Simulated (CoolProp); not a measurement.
A single-stage vapour-compression cycle with the fluid: evaporating at 307.15 K (dew point), condensing at 343.15 K (bubble point), superheat 2 K, subcooling 5 K, compressor efficiency 0.85, no pressure losses. The same conditions are run with several fluids, on thermodynamics alone (safety and materials aside).

Computed with CoolProp (reference Helmholtz-energy equation of state of each fluid (1-butene: Lemmon 2005; carbonyl sulfide: Lemmon 2006; propane: Lemmon 2009; R134a: Tillner-Roth 1994; n-perfluoropentane: Gao 2022; 1,2-dichloroethane: Thol 2015)).

```json
[
 {"fluid": "1-butene", "cooling COP": "6.27", "pressure ratio": "2.48", "discharge temperature (K)": "346.1", "refrigerating effect (kJ/kg)": "277", "volumetric capacity (kJ/m³)": "2610"},
 {"fluid": "carbonyl sulfide", "cooling COP": "5.82", "pressure ratio": "2.13", "discharge temperature (K)": "371.4", "refrigerating effect (kJ/kg)": "190", "volumetric capacity (kJ/m³)": "8680"},
 {"fluid": "propane", "cooling COP": "5.53", "pressure ratio": "2.18", "discharge temperature (K)": "351.0", "refrigerating effect (kJ/kg)": "230", "volumetric capacity (kJ/m³)": "5880"},
 {"fluid": "R134a", "cooling COP": "5.75", "pressure ratio": "2.45", "discharge temperature (K)": "351.0", "refrigerating effect (kJ/kg)": "123", "volumetric capacity (kJ/m³)": "5130"},
 {"fluid": "n-perfluoropentane", "cooling COP": "5.61", "pressure ratio": "3.05", "discharge temperature (K)": "343.2", "refrigerating effect (kJ/kg)": "56.8", "volumetric capacity (kJ/m³)": "815"},
 {"fluid": "1,2-dichloroethane", "cooling COP": "6.81", "pressure ratio": "4.09", "discharge temperature (K)": "363.4", "refrigerating effect (kJ/kg)": "311", "volumetric capacity (kJ/m³)": "192"}
]
```

The compression ends wet for: n-perfluoropentane.
